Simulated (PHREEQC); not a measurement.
Part of a PHREEQC output (ion-association model, phreeqc.dat) (species under 1e-09 mol/kgw left out):

```
Initial solution 1.

-----------------------------Solution composition------------------------------

	Elements           Molality       Moles

	Cl                3.490e-02   3.490e-02
	Cu(2)             3.700e-03   3.700e-03
	Na                5.900e-03   5.900e-03
	S(6)              3.700e-03   3.700e-03

----------------------------Description of solution----------------------------

                                       pH  =   1.634      Charge balance
                                       pe  =   4.000
    Specific Conductance (µS/cm,  25°C)  = 11412
                        Density (g/cm³)  =   0.99839
                               Volume (L)  =   1.00361
                        Activity of water  =   0.999
                 Ionic strength (mol/kgw)  =   4.451e-02
                       Mass of water (kg)  =   1.000e+00
                 Total alkalinity (eq/kg)  =  -2.900e-02
                       Temperature (°C)  =  25.00
                  Electrical balance (eq)  =   3.643e-17
 Percent error, 100*(Cat-|An|)/(Cat+|An|)  =   0.00
                               Iterations  =   9
                                  Total H  = 1.110414e+02
                                  Total O  = 5.552102e+01

----------------------------Distribution of species----------------------------

                                               Log       Log       Log    mole V
   Species          Molality    Activity  Molality  Activity     Gamma  cm³/mol

   H+              2.705e-02   2.323e-02    -1.568    -1.634    -0.066      0.00
   H2O             5.551e+01   9.987e-01     1.744    -0.001     0.000     18.07
Cl            3.490e-02
   Cl-             3.474e-02   2.855e-02    -1.459    -1.544    -0.085     18.24
   CuCl+           1.533e-04   1.262e-04    -3.815    -3.899    -0.084      0.82
   CuCl2           1.916e-06   1.936e-06    -5.718    -5.713     0.004     31.02
Cu(2)         3.700e-03
   Cu+2            3.308e-03   1.643e-03    -2.480    -2.784    -0.304    -26.14
   CuSO4           2.369e-04   2.393e-04    -3.625    -3.621     0.004     13.09
   CuCl+           1.533e-04   1.262e-04    -3.815    -3.899    -0.084      0.82
   CuCl2           1.916e-06   1.936e-06    -5.718    -5.713     0.004     31.02
Na            5.900e-03
   Na+             5.879e-03   4.887e-03    -2.231    -2.311    -0.080     -1.23
   NaSO4-          2.093e-05   1.748e-05    -4.679    -4.757    -0.078     15.33
S(6)          3.700e-03
   HSO4-           1.946e-03   1.611e-03    -2.711    -2.793    -0.082     40.44
   SO4-2           1.496e-03   7.136e-04    -2.825    -3.147    -0.321     15.19
   CuSO4           2.369e-04   2.393e-04    -3.625    -3.621     0.004     13.09
   NaSO4-          2.093e-05   1.748e-05    -4.679    -4.757    -0.078     15.33

------------------------------Saturation indices-------------------------------

  Phase               SI** log IAP   log K(298 K,   1 atm)

  H2(g)           -11.32    -14.42   -3.10  H2
  H2O(g)           -1.50     -0.00    1.50  H2O
  Halite           -5.43     -3.86    1.57  NaCl
  O2(g)           -60.65    -63.54   -2.89  O2

**For a gas, SI = log10(fugacity). Fugacity = pressure * phi / 1 atm.
  For ideal gases, phi = 1.
```

### Question
What share of the S does its main species hold, and what mean charge does dissolved S carry?

### Answer
HSO4- holds 53 % of the S; over all its species the charge per S is -1.34.

No solid was allowed to form. Complexes and solids missing from the database can't appear. Rows of some solids may be left out of the saturation table. The pe isn't typed and stays at its default of 4, so the indices of metals, sulfur and redox gases mean little.
